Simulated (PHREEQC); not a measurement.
Part of a PHREEQC output (ion-association model, phreeqc.dat) (species under 1e-09 mol/kgw left out):

```
Initial solution 1.

-----------------------------Solution composition------------------------------

	Elements           Molality       Moles

	Cl                2.300e-01   2.300e-01
	K                 1.520e-01   1.520e-01
	Na                2.300e-01   2.300e-01
	P                 1.360e-01   1.360e-01

----------------------------Description of solution----------------------------

                                       pH  =   5.785      Charge balance
                                       pe  =   4.000
    Specific Conductance (µS/cm,  25°C)  = 32954
                        Density (g/cm³)  =   1.01944
                               Volume (L)  =   1.01287
                        Activity of water  =   0.987
                 Ionic strength (mol/kgw)  =   3.933e-01
                       Mass of water (kg)  =   1.000e+00
                 Total alkalinity (eq/kg)  =   1.600e-02
                       Temperature (°C)  =  25.00
                  Electrical balance (eq)  =  -3.144e-16
 Percent error, 100*(Cat-|An|)/(Cat+|An|)  =  -0.00
                               Iterations  =   9
                                  Total H  = 1.112684e+02
                                  Total O  = 5.605022e+01

----------------------------Distribution of species----------------------------

                                               Log       Log       Log    mole V
   Species          Molality    Activity  Molality  Activity     Gamma  cm³/mol

   H+              2.123e-06   1.640e-06    -5.673    -5.785    -0.112      0.00
   OH-             9.346e-09   6.092e-09    -8.029    -8.215    -0.186     -3.12
   H2O             5.551e+01   9.873e-01     1.744    -0.006     0.000     18.07
Cl            2.300e-01
   Cl-             2.300e-01   1.533e-01    -0.638    -0.815    -0.176     18.62
K             1.520e-01
   K+              1.511e-01   9.985e-02    -0.821    -1.001    -0.180      9.49
   KHPO4-          8.840e-04   6.238e-04    -3.054    -3.205    -0.151     39.12
Na            2.300e-01
   Na+             2.285e-01   1.650e-01    -0.641    -0.783    -0.142     -0.72
   NaHPO4-         1.461e-03   1.031e-03    -2.835    -2.987    -0.151     61.58
P             1.360e-01
   H2PO4-          1.200e-01   8.465e-02    -0.921    -1.072    -0.151     34.22
   HPO4-2          1.368e-02   3.204e-03    -1.864    -2.494    -0.630      8.96
   NaHPO4-         1.461e-03   1.031e-03    -2.835    -2.987    -0.151     61.58
   KHPO4-          8.840e-04   6.238e-04    -3.054    -3.205    -0.151     39.12
   H3PO4           1.867e-05   2.044e-05    -4.729    -4.689     0.039     47.41
   PO4-3           3.334e-08   8.806e-10    -7.477    -9.055    -1.578    -18.57

------------------------------Saturation indices-------------------------------

  Phase               SI** log IAP   log K(298 K,   1 atm)

  H2(g)           -19.62    -22.72   -3.10  H2
  H2O(g)           -1.51     -0.01    1.50  H2O
  Halite           -3.17     -1.60    1.57  NaCl
  O2(g)           -44.06    -46.95   -2.89  O2
  Sylvite          -2.72     -1.82    0.90  KCl

**For a gas, SI = log10(fugacity). Fugacity = pressure * phi / 1 atm.
  For ideal gases, phi = 1.
```

**Question.** What share of the P does its main species hold, and what mean charge does dissolved P carry?

**Answer.** H2PO4- holds 88 % of the P; over all its species the charge per P is -1.10.

No solid was allowed to form. Rows of some solids may be left out of the saturation table. The pe isn't typed and stays at its default of 4, so the indices of metals, sulfur and redox gases mean little.
